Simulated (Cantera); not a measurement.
## Adiabatic ignition

An adiabatic, constant-volume homogeneous reactor starts with 17.3 % CH4, 17.3 % O2, 65.2 % N2, 0.170 % H2O, equivalence ratio 2.0, at 1400 K and 1950 Torr.

Computed with Cantera and GRI-Mech 3.0 (53 species, 325 reactions).

```csv
t (s),T (K),P (bar),x CH4,x O2,x H,x C2H,x H2,x H2O2,x CH2CO
1.00e-6,1400,2.60,0.173,0.173,1.70e-9,<1e-12,9.62e-9,6.55e-10,<1e-12
4.06e-6,1400,2.60,0.173,0.173,1.87e-9,<1e-12,4.51e-8,9.19e-9,<1e-12
1.65e-5,1400,2.60,0.173,0.173,2.75e-9,<1e-12,2.29e-7,8.55e-8,<1e-12
6.71e-5,1400,2.60,0.173,0.173,9.97e-9,<1e-12,2.18e-6,3.12e-7,1.76e-12
0.000273,1401,2.60,0.173,0.173,3.79e-8,<1e-12,3.65e-5,4.04e-7,3.73e-9
0.00111,1412,2.62,0.171,0.172,2.03e-7,<1e-12,0.000579,1.82e-6,8.93e-7
0.00451,2725,5.98,2.00e-10,2.96e-5,0.0103,<1e-12,0.159,1.90e-8,<1e-12
0.0183,2725,5.98,2.00e-10,2.96e-5,0.0103,<1e-12,0.159,1.90e-8,<1e-12
0.0745,2725,5.98,2.00e-10,2.96e-5,0.0103,<1e-12,0.159,1.90e-8,<1e-12
0.303,2725,5.98,2.00e-10,2.96e-5,0.0103,<1e-12,0.159,1.90e-8,<1e-12
1.23,2725,5.98,2.00e-10,2.96e-5,0.0103,<1e-12,0.159,1.90e-8,<1e-12
5.00,2725,5.98,2.00e-10,2.96e-5,0.0103,<1e-12,0.159,1.90e-8,<1e-12
```
x: mole fraction; the columns are a selection and need not sum to one.

```
Property                                                              Result
---------------------------------  -----------------------------------------
time of steepest temperature rise                                    2.18 ms
temperature at 5.00 s                                                 2725 K
equilibrium temperature                                               2725 K
x(CH4) at 5.00 s                   2.00e-10 (gas-phase equilibrium 2.25e-10)
x(O2) at 5.00 s                      2.96e-5 (gas-phase equilibrium 2.96e-5)
x(H) at 5.00 s                         0.0103 (gas-phase equilibrium 0.0103)
```
